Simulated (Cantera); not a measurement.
Feed: 1 mol CH4, 1.1 mol CO2, 4.5 mol N2, equilibrated at 1100 °C and 1 atm.

Method: chemical equilibrium by Gibbs-energy minimisation in Cantera with the NASA 1993 tables (ideal gas, pure condensed phases). Candidate condensed phases: C, C6H6, C7H8, C8H18, H2O; 136 gas species. The numbers say what is thermodynamically allowed, not how fast it happens.

Problem. What is the equilibrium state?

Solution. 
| Quantity | Result |
|---|---|
| x(N2) | 0.523 |
| x(CO) | 0.240 |
| x(H2) | 0.225 |
| x(H2O) | 0.00767 |
| x(CO2) | 0.00398 |
| x(CH4) | 8.62e-6 |
| x(NH3) | 7.35e-6 |
| x(HCN) | 4.55e-6 |
| x(H) | 1.57e-6 |
| gas amount | 8.600 mol |
| log10 activity of C(graphite) (absent) | -1.48 |
